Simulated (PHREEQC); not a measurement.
1 kg of water holding 0.56 mol NaCl, 0.32 mol H3BO3, 0.0042 mol MgCl2 and 0.19 mol KCl is evaporated at 25 °C; the solids stay in contact with the brine. No CO2 enters from the air. Solids allowed: Bischofite, Brucite, Carnallite, Halite, Sylvite, Borax, Boric_acid,s, KB5O8:4H2O, K2B4O7:4H2O, NaBO2:4H2O, NaB5O8:5H2O, Teepleite, MgCl2_4H2O. Others were left out.

The numbers come from PHREEQC with the Pitzer model, pitzer.dat.

| water left (kg) | ionic strength | water activity | Halite (mol) | Boric_acid,s (mol) | Sylvite (mol) | Mg in solution (mol/kgw) | K in solution (mol/kgw) | pH |
|---|---|---|---|---|---|---|---|---|
| 1 | 0.763 | 0.970 | 0 | 0 | 0 | 0.00420 | 0.190 | 4.24 |
| 0.6755 | 1.13 | 0.955 | 0 | 0 | 0 | 0.00622 | 0.281 | 3.92 |
| 0.4563 | 1.67 | 0.934 | 0 | 0 | 0 | 0.00920 | ___ | 3.56 |
| 0.3082 | 2.47 | 0.902 | 0 | 0.00882 | 0 | 0.0136 | 0.616 | 3.18 |
| 0.2082 | 3.66 | 0.858 | 0 | 0.102 | 0 | 0.0202 | 0.913 | 3.01 |
| 0.1407 | 5.42 | 0.787 | 0 | ___ | 0 | 0.0299 | 1.35 | 2.74 |
| 0.09502 | 7.23 | 0.710 | 0.0759 | 0.207 | 0 | 0.0442 | 2.00 | 2.46 |
| 0.05275 | 7.41 | ___ | 0.301 | 0.257 | 0.0705 | 0.0796 | ___ | 2.46 |
| 0.03564 | 7.45 | ___ | 0.387 | 0.278 | 0.110 | 0.118 | 2.25 | 2.46 |
| 0.02407 | 7.51 | ___ | 0.445 | 0.292 | 0.136 | 0.174 | 2.22 | 2.47 |
| 0.01627 | ___ | 0.703 | 0.485 | 0.302 | 0.154 | 0.258 | 2.19 | 2.48 |
| 0.01099 | ___ | 0.701 | 0.511 | 0.308 | 0.167 | 0.382 | 2.13 | 2.48 |
| 0.007425 | 7.92 | 0.698 | 0.529 | 0.313 | 0.175 | 0.566 | 2.05 | 2.49 |
| 0.005011 | 8.21 | 0.693 | 0.541 | 0.316 | 0.180 | 0.838 | 1.93 | 2.50 |

Problem. Some entries are withheld; supply them.

Solution. 
- 0.4563, K in solution (mol/kgw): 0.416
- 0.1407, Boric_acid,s (mol): 0.164
- 0.05275, water activity: 0.706
- 0.05275, K in solution (mol/kgw): 2.26
- 0.03564, water activity: 0.705
- 0.02407, water activity: 0.704
- 0.01627, ionic strength: 7.60
- 0.01099, ionic strength: 7.73

Complexes and solids missing from the database can't appear.
